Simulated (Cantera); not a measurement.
A Cantera script and what it prints.

```python
import numpy as np
import cantera as ct

gas_names = [...]  # 109 gases of nasa_gas.yaml made of C, Cl, H, Si
cond_names = """
    C(gr) C6H6(L) C7H8(L) C8H18(L),n-octa Si(cr) Si(L) SiC(b)
""".split()


# ... load() reads the species with a 1 bar reference pressure and builds the phases ...
atoms = {
    'CH3SiCl3': {'C': 1, 'H': 3, 'Si': 1, 'CL': 3},
    'C2H4': {'C': 2, 'H': 4},
    'H2': {'H': 2},
}
top_T = {'C(gr)': 4500, 'SiC(b)': 3050}  # K; cautious upper limits of use, not melting points


# ... equilibrate(T, P, feed) seeds the gas with the atoms and calls Mixture.equilibrate('TP', solver="vcs", rtol=1e-11, max_steps=5000) ...
results = []
feed = {'CH3SiCl3': 1, 'C2H4': 0.019, 'H2': 950}  # mol
for P in [100, 270, 720, 1900, 5200, 14000, 37000, 100000]:
    for T in [1425, 1525, 1625, 1725, 1825, 1925, 2025, 2125, 2225, 2325, 2425]:
        mix = equilibrate(T, P, feed)
        results.append((T, P, feed, dict(zip(mix.species_names, mix.species_moles))))

for T, P, feed, n in results:
    print(f"{T:7g} {P:10.4g}  " + (" + ".join(c for c in cond_names if n.get(c, 0) > 1e-12) or "gas only"))
```

It prints:

```
   1425        100  C(gr) + SiC(b)
   1525        100  C(gr) + SiC(b)
   1625        100  SiC(b)
   1725        100  SiC(b)
   1825        100  SiC(b)
   1925        100  SiC(b)
   2025        100  gas only
   2125        100  gas only
   2225        100  gas only
   2325        100  gas only
   2425        100  gas only
   1425        270  C(gr) + SiC(b)
   1525        270  C(gr) + SiC(b)
   1625        270  SiC(b)
   1725        270  SiC(b)
   1825        270  SiC(b)
   1925        270  SiC(b)
   2025        270  gas only
   2125        270  gas only
   2225        270  gas only
   2325        270  gas only
   2425        270  gas only
   1425        720  C(gr) + SiC(b)
   1525        720  SiC(b)
   1625        720  SiC(b)
   1725        720  SiC(b)
   1825        720  SiC(b)
   1925        720  SiC(b)
   2025        720  SiC(b)
   2125        720  gas only
   2225        720  gas only
   2325        720  gas only
   2425        720  gas only
   1425       1900  SiC(b)
   1525       1900  SiC(b)
   1625       1900  SiC(b)
   1725       1900  SiC(b)
   1825       1900  SiC(b)
   1925       1900  SiC(b)
   2025       1900  SiC(b)
   2125       1900  gas only
   2225       1900  gas only
   2325       1900  gas only
   2425       1900  gas only
   1425       5200  SiC(b)
   1525       5200  SiC(b)
   1625       5200  SiC(b)
   1725       5200  SiC(b)
   1825       5200  SiC(b)
   1925       5200  SiC(b)
   2025       5200  SiC(b)
   2125       5200  SiC(b)
   2225       5200  gas only
   2325       5200  gas only
   2425       5200  gas only
   1425    1.4e+04  SiC(b)
   1525    1.4e+04  SiC(b)
   1625    1.4e+04  SiC(b)
   1725    1.4e+04  SiC(b)
   1825    1.4e+04  SiC(b)
   1925    1.4e+04  SiC(b)
   2025    1.4e+04  SiC(b)
   2125    1.4e+04  SiC(b)
   2225    1.4e+04  gas only
   2325    1.4e+04  gas only
   2425    1.4e+04  gas only
   1425    3.7e+04  SiC(b)
   1525    3.7e+04  SiC(b)
   1625    3.7e+04  SiC(b)
   1725    3.7e+04  SiC(b)
   1825    3.7e+04  SiC(b)
   1925    3.7e+04  SiC(b)
   2025    3.7e+04  SiC(b)
   2125    3.7e+04  SiC(b)
   2225    3.7e+04  SiC(b)
   2325    3.7e+04  gas only
   2425    3.7e+04  gas only
   1425      1e+05  SiC(b)
   1525      1e+05  SiC(b)
   1625      1e+05  SiC(b)
   1725      1e+05  SiC(b)
   1825      1e+05  SiC(b)
   1925      1e+05  SiC(b)
   2025      1e+05  SiC(b)
   2125      1e+05  SiC(b)
   2225      1e+05  SiC(b)
   2325      1e+05  gas only
   2425      1e+05  gas only
```

Equilibrium computed with Cantera from the NASA thermochemical tables; the gas is ideal and each condensed phase is pure. The feed counts by its element totals alone. The tables' values for SiCl3 are old estimates.
